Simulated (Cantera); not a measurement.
Standard-state values (1 bar) from the NASA 1993 polynomials, evaluated with Cantera. Values are per mole of reaction as written; species without (g) are pure solids or liquids, kept so even where they would boil at 1 bar.

**Question.** Between 300 and 2198 K, where is each reaction favourable under standard conditions?
- 3 Sr(OH)₂ → 3 H₂O(g) + O₃(g) + 3 Sr

**Answer.** 
- 3 Sr(OH)₂ → 3 H₂O(g) + O₃(g) + 3 Sr: ΔG° is 2119 kJ at 300 K and 1175 kJ at 2198 K; it stays positive (K < 1). ΔH° is 2014 kJ and ΔS° 382 J/K at 2198 K.
